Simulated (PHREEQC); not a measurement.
Solution (67 °C): 0.0011 mol BaCl2, 0.0058 mol CO2 and 8.1e-05 mol MgSO4 per kg of water. Closed to the air; pH follows from the charge balance.

Computed with PHREEQC (ion-association model, wateq4f.dat).

Precipitation was switched off in this run.

Estimate the pH.

pH 4.27.

In which forms is Ba present?

Ba+2 98 %, BaSO4 1.7 % of the Ba.

The solution is supersaturated, for example in Barite, so a real one may precipitate; this is no full list. Complexes and solids missing from the database can't appear. At this temperature some constants are extrapolated from 25 °C, and those without enthalpy data are left unchanged.
